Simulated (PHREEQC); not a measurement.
Part of a PHREEQC output (Pitzer model, pitzer.dat) (species under 1e-09 mol/kgw left out):

```
Initial solution 1.

-----------------------------Solution composition------------------------------

	Elements           Molality       Moles

	S(6)              3.000e-03   3.000e-03
	Si                2.100e-06   2.100e-06

----------------------------Description of solution----------------------------

                                       pH  =   2.323      Charge balance
                                       pe  =   4.000
    Specific Conductance (µS/cm,  25°C)  = 2074
                        Density (g/cm³)  =   0.99727
                               Volume (L)  =   1.00303
                        Activity of water  =   1.000
                 Ionic strength (mol/kgw)  =   7.476e-03
                       Mass of water (kg)  =   1.000e+00
                 Total alkalinity (eq/kg)  =  -6.000e-03
                       Temperature (°C)  =  25.00
                  Electrical balance (eq)  =   3.387e-14
 Percent error, 100*(Cat-|An|)/(Cat+|An|)  =   0.00
                               Iterations  =  15
                         Gamma iterations  =   3
                      Osmotic coefficient  =   0.94478
                         Density of water  =   0.99704
                                  Total H  = 1.110184e+02
                                  Total O  = 5.551823e+01

----------------------------Distribution of species----------------------------

                                                    MacInnes  MacInnes
                                MacInnes       Log       Log       Log    mole V
   Species          Molality    Activity  Molality  Activity     Gamma  cm³/mol

   H+              5.238e-03   4.751e-03    -2.281    -2.323    -0.042      0.00
   H2O             5.551e+01   9.999e-01     1.744    -0.000     0.000     18.07
S(6)          3.000e-03
   SO4-2           2.238e-03   1.540e-03    -2.650    -2.812    -0.162     14.65
   HSO4-           7.619e-04   6.971e-04    -3.118    -3.157    -0.039     40.33
Si            2.100e-06
   H4SiO4          2.100e-06   2.099e-06    -5.678    -5.678    -0.000     52.08

------------------------------Saturation indices-------------------------------

  Phase               SI** log IAP   log K(298 K,   1 atm)

  Chalcedony       -2.13     -5.68   -3.55  SiO2
  H2O(g)           -1.50     -0.00    1.50  H2O
  Quartz           -1.70     -5.68   -3.98  SiO2
  SiO2(a)          -3.02     -5.68   -2.66  SiO2

**For a gas, SI = log10(fugacity). Fugacity = pressure * phi / 1 atm.
  For ideal gases, phi = 1.
```

What share of the S does its main species hold, and what mean charge does dissolved S carry?

SO4-2 holds 75 % of the S; over all its species the charge per S is -1.75.

No solid was allowed to form. Rows of some solids may be left out of the saturation table. The pe isn't typed and stays at its default of 4, so the indices of metals, sulfur and redox gases mean little.
